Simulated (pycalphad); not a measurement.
# Effect of Al content in Mg-Si-Mn-Al

Source of the numbers: pycalphad with the COST 507 light-alloy database (1999); pressure 1 atm. The database dates from 1999; later assessments differ in places, in temperatures and in the compounds included. The system is extrapolated from its subsystems; higher-order compounds may be missing. Phase fractions are per mole of atoms.

```json
[
 {"alloy": "Mg-4.34Si-0.39Mn-0.66Al (at.%)", "liquidus (°C)": "782", "first solid": "MN5SI3", "solidus (°C)": "625", "phases at 257 °C": "hcp 0.86, MG2SI 0.13, AL8MN5_D810 0.01"},
 {"alloy": "Mg-4.34Si-0.39Mn-1.32Al (at.%)", "liquidus (°C)": "774", "first solid": "MN5SI3", "solidus (°C)": "615", "phases at 257 °C": "no result"},
 {"alloy": "Mg-4.34Si-0.39Mn-3.96Al (at.%)", "liquidus (°C)": "751", "first solid": "MG2SI", "solidus (°C)": "560", "phases at 257 °C": "hcp 0.85, MG2SI 0.13, ALMNSI_BETA 0.02"},
 {"alloy": "Mg-4.34Si-0.39Mn-5.28Al (at.%)", "liquidus (°C)": "748", "first solid": "MG2SI", "solidus (°C)": "541", "phases at 257 °C": "hcp 0.85, MG2SI 0.13, ALMNSI_BETA 0.02, ALMG_GAMMA 0.01"}
]
```

Database names, with the compositions (at.%) that they take in these runs: MN5SI3: Mn 62 Si 38; MG2SI: Mg 67 Si 33; AL8MN5_D810: Al 50-60 Mn 40-50; ALMNSI_BETA: Al 73 Mn 23 Si 4; ALMG_GAMMA: Mg 59 Al 41.
